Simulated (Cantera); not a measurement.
**Dilute partial oxidation**

An isothermal, constant-pressure homogeneous reactor starts with C2H4 : O2 : N2 = 0.018 : 0.012 : 1 (molar parts), equivalence ratio 4.5, at 925 K and 1.00 bar.

Computed with Cantera and GRI-Mech 3.0 (53 species, 325 reactions). GRI-Mech 3.0 was tuned for natural gas; its chemistry of ethylene as a main component is partial and can be far from experiment. GRI-Mech 3.0 stops at C3 and has no aromatics, soot or wall deposition, so with more carbon than oxygen in the feed, carbon stays in small species such as C2H2 where larger ones or solid carbon would form. Below about 1000 K GRI-Mech 3.0 lacks low-temperature oxidation paths.

```
t (s)      x C2H4     x O2   x CH2      x CO     x N2O
--------  -------  -------  ------  --------  --------
2.00e-6    0.0175   0.0117  <1e-12    <1e-12    <1e-12
1.50e-5    0.0175   0.0117  <1e-12    <1e-12    <1e-12
0.000112   0.0175   0.0117  <1e-12    <1e-12    <1e-12
0.000843   0.0175   0.0117  <1e-12    <1e-12    <1e-12
0.00632    0.0175   0.0117  <1e-12    <1e-12    <1e-12
0.0474     0.0175   0.0117  <1e-12    <1e-12    <1e-12
0.356      0.0175   0.0117  <1e-12    <1e-12    <1e-12
2.67       0.0175   0.0117  <1e-12  6.63e-12    <1e-12
20.0      0.00934  1.88e-7  <1e-12    0.0116  4.02e-10
```
x: mole fraction; the columns are a selection and need not sum to one.

Equilibrium at this temperature and pressure: C2H4 7.64e-6, O2 <1e-12, CH2 <1e-12, CO 0.0229, N2O <1e-12 (gas phase only).
